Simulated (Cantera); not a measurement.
An adiabatic, constant-volume homogeneous reactor starts with 4.79 % C2H4, 20.0 % O2, 75.2 % N2, equivalence ratio 0.72, at 1523 K and 1.30 bar.

Detailed kinetics in Cantera: GRI-Mech 3.0 (53 species, 325 reactions). GRI-Mech 3.0 was tuned for natural gas; its chemistry of ethylene as a main component is partial and can be far from experiment.

Q: Predict: time of steepest temperature rise; temperature at 0.200 s; equilibrium temperature; x(O2) at 0.200 s; x(HO2) at 0.200 s; x(H2O2) at 0.200 s.

A: 
| Quantity | Result |
|---|---|
| time of steepest temperature rise | 25.6 µs |
| temperature at 0.200 s | 2881 K |
| equilibrium temperature | 2881 K |
| x(O2) at 0.200 s | 0.0547 (gas-phase equilibrium 0.0547) |
| x(HO2) at 0.200 s | 1.34e-5 (gas-phase equilibrium 1.34e-5) |
| x(H2O2) at 0.200 s | 3.98e-7 (gas-phase equilibrium 3.98e-7) |
